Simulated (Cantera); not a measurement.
What does this Cantera script print?

```python
import numpy as np
import cantera as ct

gas_names = """
    C CN CO CO2 C2 CCN CNC C2N2 C2O C3 C3O2 C4 C4N2 C5 N NCO NO NO2 NO3 N2 N2O O O2 O3 Si SiC SiC2 SiN
    SiO SiO2 Si2 Si2C Si2N Si3
""".split()
cond_names = """
    C(gr) Si(cr) Si(L) SiC(b) SiO2(Lqz) SiO2(hqz) SiO2(L) Si2N2O(s) Si3N4(a)
""".split()


# ... load() reads the species with a 1 bar reference pressure and builds the phases ...
atoms = {
    'SiC': {'Si': 1, 'C': 1},
    'CO2': {'C': 1, 'O': 2},
    'N2': {'N': 2},
}
top_T = {'C(gr)': 4500, 'SiC(b)': 3050, 'Si2N2O(s)': 2100, 'Si3N4(a)': 2400}  # K; cautious upper limits of use, not melting points


# ... equilibrate(T, P, feed) seeds the gas with the atoms and calls Mixture.equilibrate('TP', solver="vcs", rtol=1e-11, max_steps=5000) ...
results = []
T = 1600  # K
P = 100000  # Pa
for m in [0.25, 0.69, 1.1, 1.6, 2, 2.4, 2.9, 3.3, 3.7, 4.2, 4.6]:
    feed = {'SiC': 1, 'CO2': m, 'N2': 48}  # mol
    mix = equilibrate(T, P, feed)
    results.append((T, P, feed, dict(zip(mix.species_names, mix.species_moles))))

top = {s: max(r[3][s] / sum(r[3][g] for g in gas_names) for r in results) for s in gas_names}
cols = sorted((s for s in top if top[s] > 0.001), key=lambda s: -top[s])[:9]
seen = [c for c in cond_names if any(r[3].get(c, 0) > 1e-12 for r in results)]
print("log10 of partial pressures in bar; condensed amounts in mol")
print(f"{'n(CO2)':>10s}" + "".join(f"{s[:9]:>10s}" for s in cols + seen))
for T, P, feed, n in results:
    ng = sum(n[g] for g in gas_names)
    print(f"{feed['CO2']:10.4g}" + "".join(f"{np.log10(max(n[s] / ng * P / 1e5, 1e-99)):10.3f}" for s in cols)
          + "".join(f"{n.get(c, 0):10.4g}" for c in seen))
```

Result:

```
log10 of partial pressures in bar; condensed amounts in mol
    n(CO2)        N2        CO       CO2     C(gr) SiO2(hqz) Si2N2O(s)  Si3N4(a)
      0.25    -0.000    -3.341   -10.218     1.228         0    0.4783   0.01446
      0.69    -0.008    -1.740    -7.017    0.8101         0    0.4999         0
       1.1    -0.015    -1.462    -6.459    0.4001         0    0.4999         0
       1.6    -0.023    -1.285    -4.798         0   0.06567    0.4665         0
         2    -0.027    -1.228    -4.742         0    0.3323    0.3332         0
       2.4    -0.030    -1.178    -4.693         0    0.5988    0.1999         0
       2.9    -0.034    -1.124    -4.640         0    0.9321   0.03324         0
       3.3    -0.037    -1.116    -2.241         0         1         0         0
       3.7    -0.041    -1.120    -1.877         0         1         0         0
       4.2    -0.045    -1.124    -1.647         0         1         0         0
       4.6    -0.048    -1.127    -1.525         0         1         0         0
```

Equilibrium computed with Cantera from the NASA thermochemical tables; the gas is ideal and each condensed phase is pure. Mutual solubility and eutectic melting of coexisting phases are not modelled. The tables hold silica as quartz up to 1696 K and as liquid above; real silica turns to tridymite and cristobalite and melts near 1996 K.
